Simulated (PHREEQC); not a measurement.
Predominance of Ag at 25 °C: total Ag 3e-06 mol/kgw, in an inert sodium salt; pH is set by adding NaOH or an inert acid, and the ionic strength runs from 0.10 to 0.24 mol/kgw over the map. No CO2 enters from the air. The second axis is pe, inside the stability field of water, with full redox equilibrium. Only these solids could form: Ag2O, AgMetal.  Each point names the form that holds most of the Ag.

The numbers come from PHREEQC with the ion-association model, wateq4f.dat.

Question: Which form predominates at each of these points? (1) pH 10, pe 4 (Eh 0.24 V); (2) pH 12, pe -5 (Eh -0.30 V); (3) pH 9, pe 9 (Eh 0.53 V); (4) pH 3, pe 16 (Eh 0.95 V).

Answer: (1) AgMetal (solid); (2) AgMetal (solid); (3) Ag+; (4) Ag+.

Phases and species missing from the database can't appear, and slow reactions may keep a real system off this map.
